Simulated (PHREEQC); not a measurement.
Part of a PHREEQC output (ion-association model, wateq4f.dat) (species under 1e-09 mol/kgw left out):

```
Initial solution 1.

-----------------------------Solution composition------------------------------

	Elements           Molality       Moles

	Al                2.200e-01   2.200e-01
	C(4)              2.400e-01   2.400e-01
	Cl                8.500e-03   8.500e-03
	K                 5.255e-01   5.255e-01
	Na                2.200e-01   2.200e-01

----------------------------Description of solution----------------------------

                                       pH  =  12.524      Charge balance
                                       pe  =   4.000
                        Activity of water  =   0.980
                 Ionic strength (mol/kgw)  =   8.380e-01
                       Mass of water (kg)  =   1.000e+00
                 Total alkalinity (eq/kg)  =   1.397e+00
                       Total CO2 (mol/kg)  =   2.400e-01
                       Temperature (°C)  =  20.00
                  Electrical balance (eq)  =   1.396e-09
 Percent error, 100*(Cat-|An|)/(Cat+|An|)  =   0.00
                               Iterations  =  13
                                  Total H  = 1.119302e+02
                                  Total O  = 5.714358e+01

----------------------------Distribution of species----------------------------

                                               Log       Log       Log    mole V
   Species          Molality    Activity  Molality  Activity     Gamma  cm³/mol

   OH-             3.736e-02   2.221e-02    -1.428    -1.653    -0.226     (0)
   H2O             5.551e+01   9.800e-01     1.744    -0.009     0.000     18.05
Al            2.200e-01
   Al(OH)4-        2.200e-01   1.398e-01    -0.658    -0.855    -0.197     (0)
   Al(OH)3         1.986e-08   2.409e-08    -7.702    -7.618     0.084     (0)
C(4)          2.400e-01
   CO3-2           1.661e-01   3.262e-02    -0.780    -1.487    -0.707     (0)
   NaCO3-          7.357e-02   4.898e-02    -1.133    -1.310    -0.177     (0)
   HCO3-           3.485e-04   2.320e-04    -3.458    -3.635    -0.177     (0)
   NaHCO3          1.121e-05   1.360e-05    -4.950    -4.867     0.084     (0)
Cl            8.500e-03
   Cl-             8.500e-03   5.202e-03    -2.071    -2.284    -0.213     (0)
K             5.255e-01
   K+              5.255e-01   3.216e-01    -0.279    -0.493    -0.213     (0)
Na            2.200e-01
   Na+             1.464e-01   1.042e-01    -0.834    -0.982    -0.148     (0)
   NaCO3-          7.357e-02   4.898e-02    -1.133    -1.310    -0.177     (0)
   NaHCO3          1.121e-05   1.360e-05    -4.950    -4.867     0.084     (0)

------------------------------Saturation indices-------------------------------

  Phase               SI** log IAP   log K(293 K,   1 atm)

  Al(OH)3(a)       -1.31      9.83   11.13  Al(OH)3
  Boehmite          0.90      9.83    8.94  AlOOH
  CO2(g)           -8.36     -9.77   -1.41  CO2
  Diaspore          2.65      9.83    7.19  AlOOH
  Gibbsite          1.43      9.83    8.40  Al(OH)3
  H2(g)           -33.05    -36.18   -3.13  H2
  H2O(g)           -1.65     -0.01    1.64  H2O
  Halite           -4.84     -3.27    1.57  NaCl
  Nahcolite        -4.02     -4.62   -0.59  NaHCO3
  Natron           -2.03     -3.54   -1.51  Na2CO3:10H2O
  O2(g)           -18.83    -21.69   -2.85  O2
  Thermonatrite    -3.62     -3.46    0.16  Na2CO3:H2O
  Trona            -7.51     -8.08   -0.57  NaHCO3:Na2CO3:2H2O

**For a gas, SI = log10(fugacity). Fugacity = pressure * phi / 1 atm.
  For ideal gases, phi = 1.
```

Problem. What share of the Na does its main species hold, and what mean charge does dissolved Na carry?

Solution. Na+ holds 67 % of the Na; over all its species the charge per Na is 0.33.

This is a speciation only: nothing precipitates in the calculation. Examples of supersaturated solids here: Boehmite (slow to form), Gibbsite (slow to form). Others may be too. Caution: at this ionic strength the ion-association model is outside its range; a Pitzer model would be the better tool where its parameters exist. Rows of some solids may be left out of the saturation table. The pe isn't typed and stays at its default of 4, so the indices of metals, sulfur and redox gases mean little.
